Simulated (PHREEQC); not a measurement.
Part of a PHREEQC output (ion-association model, phreeqc.dat) (species under 1e-09 mol/kgw left out):

```
Initial solution 1.

-----------------------------Solution composition------------------------------

	Elements           Molality       Moles

	F                 3.700e-05   3.700e-05
	P                 2.000e-01   2.000e-01

----------------------------Description of solution----------------------------

                                       pH  =   1.473      Charge balance
                                       pe  =   4.000
    Specific Conductance (µS/cm,  25°C)  = 13103
                        Density (g/cm³)  =   1.00761
                               Volume (L)  =   1.01190
                        Activity of water  =   0.996
                 Ionic strength (mol/kgw)  =   3.895e-02
                       Mass of water (kg)  =   1.000e+00
                 Total alkalinity (eq/kg)  =  -2.000e-01
                       Temperature (°C)  =  25.00
                  Electrical balance (eq)  =  -3.318e-16
 Percent error, 100*(Cat-|An|)/(Cat+|An|)  =  -0.00
                               Iterations  =  12
                                  Total H  = 1.116125e+02
                                  Total O  = 5.630622e+01

----------------------------Distribution of species----------------------------

                                               Log       Log       Log    mole V
   Species          Molality    Activity  Molality  Activity     Gamma  cm³/mol

   H+              3.895e-02   3.365e-02    -1.410    -1.473    -0.064      0.00
   H2O             5.551e+01   9.959e-01     1.744    -0.002     0.000     18.07
F             3.700e-05
   HF              3.613e-05   3.645e-05    -4.442    -4.438     0.004     12.50
   F-              8.726e-07   7.224e-07    -6.059    -6.141    -0.082     -1.16
P             2.000e-01
   H3PO4           1.611e-01   1.625e-01    -0.793    -0.789     0.004     47.41
   H2PO4-          3.895e-02   3.280e-02    -1.410    -1.484    -0.075     33.41
   HPO4-2          1.219e-07   6.053e-08    -6.914    -7.218    -0.304      7.34

------------------------------Saturation indices-------------------------------

  Phase               SI** log IAP   log K(298 K,   1 atm)

  H2(g)           -11.00    -14.10   -3.10  H2
  H2O(g)           -1.50     -0.00    1.50  H2O
  O2(g)           -61.30    -64.19   -2.89  O2

**For a gas, SI = log10(fugacity). Fugacity = pressure * phi / 1 atm.
  For ideal gases, phi = 1.
```

Task: What share of the F does its main species hold, and what mean charge does dissolved F carry?

Result: HF holds 98 % of the F; over all its species the charge per F is -0.02.

This is a speciation only: nothing precipitates in the calculation. Complexes and solids missing from the database can't appear. Rows of some solids may be left out of the saturation table. The pe isn't typed and stays at its default of 4, so the indices of metals, sulfur and redox gases mean little.
